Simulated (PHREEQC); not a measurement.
Part of a PHREEQC output (ion-association model, wateq4f.dat) (species under 1e-09 mol/kgw left out):

```
Initial solution 1.

-----------------------------Solution composition------------------------------

	Elements           Molality       Moles

	Cl                9.400e-02   9.400e-02
	Cu(2)             4.700e-02   4.700e-02
	Na                3.000e-02   3.000e-02
	S(6)              1.930e-02   1.930e-02
	Zn                4.300e-03   4.300e-03

----------------------------Description of solution----------------------------

                                       pH  =   4.513      Charge balance
                                       pe  =   4.000
                        Activity of water  =   0.997
                 Ionic strength (mol/kgw)  =   1.605e-01
                       Mass of water (kg)  =   1.000e+00
                 Total alkalinity (eq/kg)  =  -2.363e-14
                       Temperature (°C)  =  25.00
                  Electrical balance (eq)  =  -5.463e-12
 Percent error, 100*(Cat-|An|)/(Cat+|An|)  =  -0.00
                               Iterations  =   9
                                  Total H  = 1.110125e+02
                                  Total O  = 5.558347e+01

----------------------------Distribution of species----------------------------

                                               Log       Log       Log    mole V
   Species          Molality    Activity  Molality  Activity     Gamma  cm³/mol

   H+              3.807e-05   3.069e-05    -4.419    -4.513    -0.094      0.00
   H2O             5.551e+01   9.969e-01     1.744    -0.001     0.000     18.07
Cl            9.400e-02
   Cl-             9.051e-02   6.595e-02    -1.043    -1.181    -0.137     (0)
   CuCl+           3.037e-03   2.231e-03    -2.518    -2.651    -0.134     (0)
   ZnCl+           2.668e-04   1.960e-04    -3.574    -3.708    -0.134     (0)
   CuCl2           7.617e-05   7.903e-05    -4.118    -4.102     0.016     (0)
   ZnCl2           1.305e-05   1.354e-05    -4.884    -4.868     0.016     (0)
   ZnCl3-          1.364e-06   1.002e-06    -5.865    -5.999    -0.134     (0)
   ZnCl4-2         1.030e-07   3.312e-08    -6.987    -7.480    -0.493     (0)
   ZnOHCl          7.550e-08   7.834e-08    -7.122    -7.106     0.016     (0)
   CuCl3-          2.517e-08   1.850e-08    -7.599    -7.733    -0.134     (0)
Cu(2)         4.700e-02
   Cu+2            3.598e-02   1.257e-02    -1.444    -1.901    -0.457     (0)
   CuSO4           7.861e-03   8.157e-03    -2.105    -2.088     0.016     (0)
   CuCl+           3.037e-03   2.231e-03    -2.518    -2.651    -0.134     (0)
   CuCl2           7.617e-05   7.903e-05    -4.118    -4.102     0.016     (0)
   Cu2(OH)2+2      2.230e-05   7.294e-06    -4.652    -5.137    -0.485     (0)
   CuOH+           5.557e-06   4.083e-06    -5.255    -5.389    -0.134     (0)
   Cu(OH)2         2.670e-07   2.771e-07    -6.573    -6.557     0.016     (0)
   CuCl3-          2.517e-08   1.850e-08    -7.599    -7.733    -0.134     (0)
Na            3.000e-02
   Na+             2.953e-02   2.231e-02    -1.530    -1.652    -0.122     (0)
   NaSO4-          4.679e-04   3.554e-04    -3.330    -3.449    -0.119     (0)
S(6)          1.930e-02
   SO4-2           1.004e-02   3.178e-03    -1.998    -2.498    -0.499     (0)
   CuSO4           7.861e-03   8.157e-03    -2.105    -2.088     0.016     (0)
   ZnSO4           7.930e-04   8.228e-04    -3.101    -3.085     0.016     (0)
   NaSO4-          4.679e-04   3.554e-04    -3.330    -3.449    -0.119     (0)
   Zn(SO4)2-2      6.498e-05   2.126e-05    -4.187    -4.672    -0.485     (0)
   HSO4-           1.274e-05   9.484e-06    -4.895    -5.023    -0.128     (0)
Zn            4.300e-03
   Zn+2            3.161e-03   1.104e-03    -2.500    -2.957    -0.457     (0)
   ZnSO4           7.930e-04   8.228e-04    -3.101    -3.085     0.016     (0)
   ZnCl+           2.668e-04   1.960e-04    -3.574    -3.708    -0.134     (0)
   Zn(SO4)2-2      6.498e-05   2.126e-05    -4.187    -4.672    -0.485     (0)
   ZnCl2           1.305e-05   1.354e-05    -4.884    -4.868     0.016     (0)
   ZnCl3-          1.364e-06   1.002e-06    -5.865    -5.999    -0.134     (0)
   ZnCl4-2         1.030e-07   3.312e-08    -6.987    -7.480    -0.493     (0)
   ZnOHCl          7.550e-08   7.834e-08    -7.122    -7.106     0.016     (0)
   ZnOH+           5.201e-08   3.933e-08    -7.284    -7.405    -0.121     (0)

------------------------------Saturation indices-------------------------------

  Phase               SI** log IAP   log K(298 K,   1 atm)

  Antlerite         1.56      9.85    8.29  Cu3(OH)4SO4
  Atacamite         1.21      8.55    7.34  Cu2(OH)3Cl
  Bianchite        -3.70     -5.46   -1.76  ZnSO4:6H2O
  Brochantite       1.63     16.97   15.34  Cu4(OH)6SO4
  Chalcanthite     -1.77     -4.41   -2.64  CuSO4:5H2O
  Cu(OH)2          -1.52      7.12    8.64  Cu(OH)2
  CuOCuSO4         -8.80      2.73   11.53  CuO:CuSO4
  CuSO4            -7.41     -4.40    3.01  CuSO4
  Goslarite        -3.50     -5.46   -1.96  ZnSO4:7H2O
  H2(g)           -17.03    -20.18   -3.15  H2
  H2O(g)           -1.51     -0.00    1.51  H2O
  Halite           -4.41     -2.83    1.58  NaCl
  Langite           0.18     16.97   16.79  Cu4(OH)6SO4:H2O
  Melanothallite   -7.99     -4.26    3.73  CuCl2
  Mirabilite       -4.70     -5.81   -1.11  Na2SO4:10H2O
  O2(g)           -49.14    -52.03   -2.89  O2
  Tenorite         -0.50      7.12    7.62  CuO
  Thenardite       -5.62     -5.80   -0.18  Na2SO4
  Zincite(c)       -5.07      6.07   11.14  ZnO
  Zincosite        -8.46     -5.45    3.01  ZnSO4
  Zn(OH)2-a        -6.38      6.07   12.45  Zn(OH)2
  Zn(OH)2-b        -5.68      6.07   11.75  Zn(OH)2
  Zn(OH)2-c        -6.13      6.07   12.20  Zn(OH)2
  Zn(OH)2-e        -5.43      6.07   11.50  Zn(OH)2
  Zn(OH)2-g        -5.64      6.07   11.71  Zn(OH)2
  Zn2(OH)2SO4      -6.89      0.61    7.50  Zn2(OH)2SO4
  Zn2(OH)3Cl       -8.76      6.44   15.20  Zn2(OH)3Cl
  Zn3O(SO4)2      -23.86     -4.84   19.02  ZnO:2ZnSO4
  Zn4(OH)6SO4     -15.66     12.74   28.40  Zn4(OH)6SO4
  Zn5(OH)8Cl2     -19.55     18.95   38.50  Zn5(OH)8Cl2
  ZnCl2           -12.35     -5.32    7.03  ZnCl2
  ZnMetal         -36.71    -10.96   25.76  Zn
  ZnO(a)           -5.24      6.07   11.31  ZnO
  ZnSO4:H2O        -4.89     -5.46   -0.57  ZnSO4:H2O

**For a gas, SI = log10(fugacity). Fugacity = pressure * phi / 1 atm.
  For ideal gases, phi = 1.
```

Question: What share of the Na does its main species hold, and what mean charge does dissolved Na carry?

Answer: Na+ holds 98 % of the Na; over all its species the charge per Na is 0.97.

No solid was allowed to form. Saturation is exceeded, for instance for Atacamite, Antlerite; the values hold only as long as no solid forms. Rows of some solids may be left out of the saturation table. The pe isn't typed and stays at its default of 4, so the indices of metals, sulfur and redox gases mean little.
